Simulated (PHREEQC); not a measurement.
PHREEQC input (ion-association model, phreeqc.dat):

```
SOLUTION 1
  temp 10
  units mol/kgw
  pH 7 charge
  N(5) 0.0017
  Cu(2) 0.00085
  S(6) 0.03875
  Na 0.073
END
```

Output:

```
Initial solution 1.

-----------------------------Solution composition------------------------------

	Elements           Molality       Moles

	Cu(2)             8.500e-04   8.500e-04
	N(5)              1.700e-03   1.700e-03
	Na                7.300e-02   7.300e-02
	S(6)              3.875e-02   3.875e-02

----------------------------Description of solution----------------------------

                                       pH  =   2.712      Charge balance
                                       pe  =   4.000
    Specific Conductance (µS/cm,  10°C)  = 5103
                        Density (g/cm³)  =   1.00480
                               Volume (L)  =   1.00076
                        Activity of water  =   0.998
                 Ionic strength (mol/kgw)  =   1.053e-01
                       Mass of water (kg)  =   1.000e+00
                 Total alkalinity (eq/kg)  =  -4.500e-03
                       Temperature (°C)  =  10.00
                  Electrical balance (eq)  =   5.407e-14
 Percent error, 100*(Cat-|An|)/(Cat+|An|)  =   0.00
                               Iterations  =   8
                                  Total H  = 1.110169e+02
                                  Total O  = 5.566632e+01

----------------------------Distribution of species----------------------------

                                               Log       Log       Log    mole V
   Species          Molality    Activity  Molality  Activity     Gamma  cm³/mol

   H+              2.348e-03   1.940e-03    -2.629    -2.712    -0.083      0.00
   OH-             1.985e-12   1.513e-12   -11.702   -11.820    -0.118     -4.66
   H2O             5.551e+01   9.981e-01     1.744    -0.001     0.000     18.02
Cu(2)         8.500e-04
   Cu+2            4.540e-04   1.827e-04    -3.343    -3.738    -0.395    -25.98
   CuSO4           3.960e-04   4.057e-04    -3.402    -3.392     0.011     10.72
   CuOH+           1.221e-09   9.399e-10    -8.913    -9.027    -0.114     (0)
   Cu(OH)2         9.858e-13   1.010e-12   -12.006   -11.996     0.011     (0)
   Cu2(OH)2+2      2.144e-13   8.056e-14   -12.669   -13.094    -0.425     (0)
   Cu(OH)3-        3.998e-23   3.130e-23   -22.398   -22.504    -0.106     (0)
   Cu(OH)4-2       8.549e-33   3.213e-33   -32.068   -32.493    -0.425     (0)
H(0)          6.090e-17
   H2              3.045e-17   3.120e-17   -16.516   -16.506     0.011     28.63
N(5)          1.700e-03
   NO3-            1.700e-03   1.282e-03    -2.770    -2.892    -0.123     27.92
Na            7.300e-02
   Na+             6.921e-02   5.444e-02    -1.160    -1.264    -0.104     -2.05
   NaSO4-          3.794e-03   2.994e-03    -2.421    -2.524    -0.103     16.45
   NaOH            8.040e-24   8.238e-24   -23.095   -23.084     0.011     (0)
O(0)          0.000e+00
   O2              0.000e+00   0.000e+00   -64.478   -64.467     0.011     28.95
S(6)          3.875e-02
   SO4-2           3.241e-02   1.213e-02    -1.489    -1.916    -0.427     12.70
   NaSO4-          3.794e-03   2.994e-03    -2.421    -2.524    -0.103     16.45
   HSO4-           2.152e-03   1.685e-03    -2.667    -2.773    -0.106     39.13
   CuSO4           3.960e-04   4.057e-04    -3.402    -3.392     0.011     10.72

------------------------------Saturation indices-------------------------------

  Phase               SI** log IAP   log K(283 K,   1 atm)

  H2(g)           -13.45    -16.51   -3.05  H2
  H2O(g)           -1.91     -0.00    1.91  H2O
  O2(g)           -61.70    -64.47   -2.77  O2

**For a gas, SI = log10(fugacity). Fugacity = pressure * phi / 1 atm.
  For ideal gases, phi = 1.
```

Precipitation was switched off in this run. Constants without temperature data keep their 25 °C values here. Rows of some solids may be left out of the saturation table. The pe isn't typed and stays at its default of 4, so the indices of metals, sulfur and redox gases mean little. Solids whose constants lack an enthalpy keep their 25 °C log K in the table.
